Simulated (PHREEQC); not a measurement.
Part of a PHREEQC output (ion-association model, phreeqc.dat) (species under 1e-09 mol/kgw left out):

```
Initial solution 1.

-----------------------------Solution composition------------------------------

	Elements           Molality       Moles

	Cl                1.255e-01   1.255e-01
	Cu(2)             1.400e-03   1.400e-03
	Na                1.170e-01   1.170e-01
	S(6)              1.400e-03   1.400e-03

----------------------------Description of solution----------------------------

                                       pH  =   2.169      Charge balance
                                       pe  =   4.000
    Specific Conductance (µS/cm,  10°C)  = 10384
                        Density (g/cm³)  =   1.00509
                               Volume (L)  =   1.00227
                        Activity of water  =   0.996
                 Ionic strength (mol/kgw)  =   1.300e-01
                       Mass of water (kg)  =   1.000e+00
                 Total alkalinity (eq/kg)  =  -8.500e-03
                       Temperature (°C)  =  10.00
                  Electrical balance (eq)  =   1.600e-15
 Percent error, 100*(Cat-|An|)/(Cat+|An|)  =   0.00
                               Iterations  =  10
                                  Total H  = 1.110209e+02
                                  Total O  = 5.551182e+01

----------------------------Distribution of species----------------------------

                                               Log       Log       Log    mole V
   Species          Molality    Activity  Molality  Activity     Gamma  cm³/mol

   H+              8.286e-03   6.778e-03    -2.082    -2.169    -0.087      0.00
   H2O             5.551e+01   9.957e-01     1.744    -0.002     0.000     18.02
Cl            1.255e-01
   Cl-             1.254e-01   9.435e-02    -0.902    -1.025    -0.124     17.64
   CuCl+           7.606e-05   5.742e-05    -4.119    -4.241    -0.122      5.87
   CuCl2           2.381e-06   2.453e-06    -5.623    -5.610     0.013      8.95
Cu(2)         1.400e-03
   Cu+2            1.292e-03   4.900e-04    -2.889    -3.310    -0.421    -25.93
   CuCl+           7.606e-05   5.742e-05    -4.119    -4.241    -0.122      5.87
   CuSO4           2.965e-05   3.055e-05    -4.528    -4.515     0.013     10.72
   CuCl2           2.381e-06   2.453e-06    -5.623    -5.610     0.013      8.95
Na            1.170e-01
   Na+             1.168e-01   9.054e-02    -0.932    -1.043    -0.111     -2.00
   NaSO4-          1.800e-04   1.398e-04    -3.745    -3.854    -0.110     16.78
S(6)          1.400e-03
   SO4-2           9.762e-04   3.405e-04    -3.010    -3.468    -0.457     12.82
   HSO4-           2.142e-04   1.653e-04    -3.669    -3.782    -0.113     39.16
   NaSO4-          1.800e-04   1.398e-04    -3.745    -3.854    -0.110     16.78
   CuSO4           2.965e-05   3.055e-05    -4.528    -4.515     0.013     10.72

------------------------------Saturation indices-------------------------------

  Phase               SI** log IAP   log K(283 K,   1 atm)

  H2(g)           -12.36    -15.42   -3.05  H2
  H2O(g)           -1.91     -0.00    1.91  H2O
  Halite           -3.63     -2.07    1.56  NaCl
  O2(g)           -63.88    -66.64   -2.77  O2

**For a gas, SI = log10(fugacity). Fugacity = pressure * phi / 1 atm.
  For ideal gases, phi = 1.
```

Question: What share of the Cu does its main species hold, and what mean charge does dissolved Cu carry?

Answer: Cu+2 holds 92 % of the Cu; over all its species the charge per Cu is 1.90.

This is a speciation only: nothing precipitates in the calculation. Constants without temperature data keep their 25 °C values here. Rows of some solids may be left out of the saturation table. The pe isn't typed and stays at its default of 4, so the indices of metals, sulfur and redox gases mean little. Solids whose constants lack an enthalpy keep their 25 °C log K in the table.
